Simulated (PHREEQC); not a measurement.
Predominance of Mn at 25 °C: total Mn 5e-07 mol/kgw, C(4) 0.051, F 0.0065, in an inert sodium salt; pH is set by adding NaOH or an inert acid, and the ionic strength runs from 0.18 to 0.38 mol/kgw over the map. No CO2 enters from the air. The second axis is pe, inside the stability field of water, with full redox equilibrium; C(-4) is shut off. Only these solids could form: Rhodochrosite, Pyrochroite, Pyrolusite, Manganite, Hausmannite, Bixbyite.  Each point names the form that holds most of the Mn.

Equilibrium calculation in PHREEQC: ion-association model, wateq4f.dat.

Task: At pe = -3, how does the predominant form change with pH (grid from 4 to 13, step 1)?

Result: Mn+2 at pH 4 to 6; MnCO3 (aq) at pH 8 to 11; Hausmannite (solid) at pH 12 to 13.

Task: At pe = -10, how does the predominant form change with pH (grid from 11 to 13, step 1)?

Result: MnCO3 (aq) at pH 11 to 12; Mn(OH)3- at pH 13.

Phases and species missing from the database can't appear, and slow reactions may keep a real system off this map.
